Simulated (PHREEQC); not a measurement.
PHREEQC input (ion-association model, phreeqc.dat):

```
SOLUTION 1
  temp 39
  units mmol/kgw
  pH 7 charge
  Cl 1.254
  Na 1.1
  Fe(2) 0.077
END
```

Output:

```
Initial solution 1.

-----------------------------Solution composition------------------------------

	Elements           Molality       Moles

	Cl                1.254e-03   1.254e-03
	Fe(2)             7.700e-05   7.700e-05
	Na                1.100e-03   1.100e-03

----------------------------Description of solution----------------------------

                                       pH  =   6.539      Charge balance
                                       pe  =   4.000
    Specific Conductance (µS/cm,  39°C)  = 206
                        Density (g/cm³)  =   0.99264
                               Volume (L)  =   1.00749
                        Activity of water  =   1.000
                 Ionic strength (mol/kgw)  =   1.331e-03
                       Mass of water (kg)  =   1.000e+00
                 Total alkalinity (eq/kg)  =   2.106e-18
                       Temperature (°C)  =  39.00
                  Electrical balance (eq)  =   6.011e-17
 Percent error, 100*(Cat-|An|)/(Cat+|An|)  =   0.00
                               Iterations  =   4
                                  Total H  = 1.110124e+02
                                  Total O  = 5.550622e+01

----------------------------Distribution of species----------------------------

                                               Log       Log       Log    mole V
   Species          Molality    Activity  Molality  Activity     Gamma  cm³/mol

   H+              3.006e-07   2.890e-07    -6.522    -6.539    -0.017      0.00
   OH-             9.894e-08   9.485e-08    -7.005    -7.023    -0.018     -3.79
   H2O             5.551e+01   1.000e+00     1.744    -0.000     0.000     18.15
Cl            1.254e-03
   Cl-             1.254e-03   1.202e-03    -2.902    -2.920    -0.018     18.29
   FeCl+           1.127e-07   1.080e-07    -6.948    -6.966    -0.018     (0)
Fe(2)         7.700e-05
   Fe+2            7.669e-05   6.509e-05    -4.115    -4.186    -0.071    -21.43
   FeOH+           2.017e-07   1.935e-07    -6.695    -6.713    -0.018     (0)
   FeCl+           1.127e-07   1.080e-07    -6.948    -6.966    -0.018     (0)
   Fe(OH)2         1.823e-11   1.823e-11   -10.739   -10.739     0.000     (0)
   Fe(OH)3-        2.787e-15   2.674e-15   -14.555   -14.573    -0.018     (0)
H(0)          1.035e-24
   H2              5.173e-25   5.174e-25   -24.286   -24.286     0.000     28.59
Na            1.100e-03
   Na+             1.100e-03   1.055e-03    -2.959    -2.977    -0.018     -0.86
   NaOH            1.001e-20   1.001e-20   -20.000   -20.000     0.000     (0)
O(0)          6.437e-40
   O2              3.219e-40   3.220e-40   -39.492   -39.492     0.000     31.34

------------------------------Saturation indices-------------------------------

  Phase               SI** log IAP   log K(312 K,   1 atm)

  H2(g)           -21.16    -24.29   -3.13  H2
  H2O(g)           -1.16     -0.00    1.16  H2O
  Halite           -7.48     -5.90    1.58  NaCl
  O2(g)           -36.51    -39.49   -2.98  O2

**For a gas, SI = log10(fugacity). Fugacity = pressure * phi / 1 atm.
  For ideal gases, phi = 1.
```

No solid was allowed to form. Complexes and solids missing from the database can't appear. At this temperature some constants are extrapolated from 25 °C, and those without enthalpy data are left unchanged. Rows of some solids may be left out of the saturation table. The pe isn't typed and stays at its default of 4, so the indices of metals, sulfur and redox gases mean little. Solids whose constants lack an enthalpy keep their 25 °C log K in the table.
